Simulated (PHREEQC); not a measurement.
0.088 g of hydrous ferric oxide (600 m²/g; 0.2 weak and 0.005 strong sites per Fe, Dzombak-Morel constants, diffuse double layer) in 1 kg of water with 0.01 mol/kgw of an inert sodium salt and 4e-06 mol/kgw SrCl2 and 1.2e-05 mol/kgw CdCl2, at 25 °C; the pH is set by adding NaOH or the inert anion's acid. Oxygen alone is held at its pressure in air (log pO2 = -0.68). No CO2 enters from the air. No solid was allowed to form.

Base run: PHREEQC, ion-association model, wateq4f.dat. Each further column changes one thing. The table gives Sr sorbed (%).

```
pH      base  no electrostatic term (-no_edl)  background salt from 0.01 to 0.001 mol/kgw  oxide from 0.088 to 0.44 g/kgw  3.9e-05 mol/kgw ZnSO4 added
-----  -----  -------------------------------  ------------------------------------------  ------------------------------  ---------------------------
4        0.0                              0.0                                         0.0                             0.0                          0.0
4.67     0.0                              0.1                                         0.0                             0.0                          0.0
5.33     0.0                              0.3                                         0.0                             0.0                          0.0
6.67     0.0                              0.5                                         0.0                             ___                          0.0
7.33     0.0                              0.3                                         0.0                             2.2                          0.0
8        0.3                              ___                                         ___                            26.7                          0.1
8.67     4.7                              1.2                                         6.3                            83.8                          0.8
9.33    42.7                              2.1                                        52.7                            98.7                         12.0
10.67   99.3                              3.9                                        99.7                           100.0                          ___
11.33   99.9                              7.8                                       100.0                           100.0                         99.6
12     100.0                              ___                                       100.0                           100.0                         99.9
```

Task: Fill in the missing entries.

Result: 
- 6.67, oxide from 0.088 to 0.44 g/kgw: 0.2
- 8, no electrostatic term (-no_edl): 0.6
- 8, background salt from 0.01 to 0.001 mol/kgw: 0.4
- 10.67, 3.9e-05 mol/kgw ZnSO4 added: 96.6
- 12, no electrostatic term (-no_edl): 20.6

 In at least one series the solution becomes supersaturated in solids that the run did not let form, among them Cd(OH)2.
